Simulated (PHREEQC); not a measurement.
Predominance of Ag at 25 °C: total Ag 0.0001 mol/kgw, in an inert sodium salt; pH is set by adding NaOH or an inert acid, and the ionic strength runs from 0.10 to 0.24 mol/kgw over the map. No CO2 enters from the air. The second axis is pe, inside the stability field of water, with full redox equilibrium. Solids allowed: Ag2O, AgMetal. Others were left out.  Each point names the form that holds most of the Ag.

All values are PHREEQC results (ion-association model, wateq4f.dat), not measurements.

Which form predominates at each of these points? (1) pH 1, pe 13 (Eh 0.77 V); (2) pH 6, pe 12 (Eh 0.71 V); (3) pH 10, pe 4 (Eh 0.24 V).

(1) Ag+; (2) Ag+; (3) AgMetal (solid).

Phases and species missing from the database can't appear, and slow reactions may keep a real system off this map.
